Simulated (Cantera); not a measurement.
What does this Cantera script print?

```python
import numpy as np
import cantera as ct

gas_names = """
    NO2 N
""".split()
cond_names = """
    Li(cr) Li(L) Li2O(s) Li2O(L)
""".split()


# ... load() reads the species with a 1 bar reference pressure and builds the phases ...
species = {s.name: s for s in load("nasa_gas.yaml", gas_names) + load("nasa_condensed.yaml", cond_names)}
# Each term lists the table entries of one substance; the one whose range holds T is used.
reactions = {
    '4 Li + NO2(g) = N(g) + 2 Li2O':
        [(-4, ['Li(cr)', 'Li(L)']), (-1, ['NO2']), (1, ['N']), (2, ['Li2O(s)', 'Li2O(L)'])],
}


def pick(names, T):
    return next(species[n] for n in names if species[n].thermo.min_temp <= T <= species[n].thermo.max_temp)


results = []
for label, terms in reactions.items():
    print(label)
    print("     T/K   dH/kJ  dS/(J/K)   dG/kJ   log10 K")
    for T in [1475, 1625, 1775, 1925, 2075]:
        used = [(nu, pick(names, T)) for nu, names in terms]
        dH = sum(nu * s.thermo.h(T) for nu, s in used) / 1e6
        dS = sum(nu * s.thermo.s(T) for nu, s in used) / 1e3
        dG = dH - T * dS / 1e3
        logK = -dG * 1e6 / (ct.gas_constant * T * np.log(10))
        results.append((label, T, dH, dS, dG, logK, [s.name for _, s in used]))
        print(f"{T:8g} {dH:8.1f} {dS:8.1f} {dG:8.1f} {logK:8.2f}")
```

Output:

```
4 Li + NO2(g) = N(g) + 2 Li2O
     T/K   dH/kJ  dS/(J/K)   dG/kJ   log10 K
    1475   -748.9   -136.0   -548.4    19.42
    1625   -742.9   -132.1   -528.3    16.98
    1775   -736.8   -128.5   -508.7    14.97
    1925   -613.5    -61.6   -494.9    13.43
    2075   -607.7    -58.7   -485.9    12.23
```

Standard-state values (1 bar) from the NASA 1993 polynomials, evaluated with Cantera. Condensed species are held in their standard states even where they would react or evaporate.
